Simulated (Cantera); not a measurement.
Predominance diagram of Fe at 1125 K against the partial pressures of O₂ and S₂ (log10, bar). Cantera with NASA thermochemical tables; ideal gases at 1 bar, condensed phases pure. Candidates: Fe(α), FeO(s), FeS(s), Fe₂O₃(s), Fe₃O₄(s). Only these pure phases compete in this equilibrium. FeO, FeS: taken at fixed stoichiometry.

Task: Which phase is stable at these pairs, and which metal-bearing vapour leads over it? (-11.2, -3.4); (-7.4, -10.2); (-9.3, -10.2); (-10.2, -5.9); (-12.1, -7.6); (-10.2, -4.2); (-12.1, -0.8)

Result: 
```
log p(O₂)  log p(S₂)     phase  chief vapour  log p (bar)
---------  ---------  --------  ------------  -----------
-11.2           -3.4  Fe₃O₄(s)            Fe        -15.7
-7.4           -10.2  Fe₂O₃(s)           FeO        -16.7
-9.3           -10.2  Fe₃O₄(s)           FeO        -16.3
-10.2           -5.9  Fe₃O₄(s)           FeO        -16.2
-12.1           -7.6  Fe₃O₄(s)            Fe        -15.1
-10.2           -4.2  Fe₃O₄(s)           FeO        -16.2
-12.1           -0.8    FeS(s)            Fe        -15.3
```
